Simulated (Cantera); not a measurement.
**Premixed flame**

A freely propagating, adiabatic, planar premixed flame of 8.26 % C₂H₆, 19.3 % O₂, 72.5 % N₂, equivalence ratio 1.5, unburnt at 498 K and 8.30 bar; mixture-averaged transport, grid criteria slope 0.08 and curve 0.16, no radiation.

Computed with Cantera and GRI-Mech 3.0 (53 species, 325 reactions). Burning velocities carry a grid error of a few per cent, more on coarse grids.

| z (mm) | T (K) | u (m/s) | x C₂H₆ | x O₂ | x O | x CO | x CH₄ | x NO |
|---|---|---|---|---|---|---|---|---|
| -0.303 | 499 | 0.289 | 0.0823 | 0.192 | <1e-8 | 2.08e-5 | 4.46e-6 | <1e-8 |
| -0.202 | 504 | 0.294 | 0.0818 | 0.190 | <1e-8 | 0.000217 | 4.10e-5 | <1e-8 |
| -0.151 | 523 | 0.307 | 0.0809 | 0.187 | <1e-8 | 0.000979 | 0.000166 | <1e-8 |
| -0.101 | 627 | 0.375 | 0.0767 | 0.175 | <1e-8 | 0.00578 | 0.000849 | 1.60e-8 |
| -0.0504 | 1035 | 0.641 | 0.0528 | 0.128 | 1.83e-8 | 0.0286 | 0.00364 | 3.23e-7 |
| -0.0252 | 1405 | 0.894 | 0.0230 | 0.0820 | 5.09e-6 | 0.0539 | 0.00640 | 1.36e-6 |
| 0 | 1760 | 1.15 | 0.00216 | 0.0370 | 4.21e-5 | 0.0818 | 0.00738 | 2.86e-6 |
| 0.0252 | 1954 | 1.28 | 7.98e-5 | 0.0144 | 3.53e-5 | 0.0936 | 0.00480 | 4.87e-6 |
| 0.0504 | 2036 | 1.34 | 1.79e-5 | 0.00602 | 1.69e-5 | 0.0959 | 0.00329 | 6.66e-6 |
| 0.101 | 2089 | 1.37 | 4.25e-6 | 0.00150 | 3.65e-6 | 0.0956 | 0.00234 | 8.49e-6 |
| 0.202 | 2106 | 1.38 | 1.10e-6 | 0.000225 | 5.95e-7 | 0.0946 | 0.00186 | 9.64e-6 |
| 0.403 | 2108 | 1.38 | 4.52e-7 | 1.29e-5 | 2.39e-7 | 0.0946 | 0.00144 | 1.08e-5 |
| 0.807 | 2105 | 1.38 | 2.07e-7 | 3.71e-7 | 2.11e-7 | 0.0964 | 0.00102 | 1.33e-5 |
x: mole fraction of selected species; z is measured from the peak of heat release.

- laminar burning velocity = 28.8 cm/s
- thermal thickness = 0.101 mm
- peak x(O) = 4.59e-5
- peak x(CO) = 0.102
- peak x(CH₄) = 0.00768
- grid points = 150
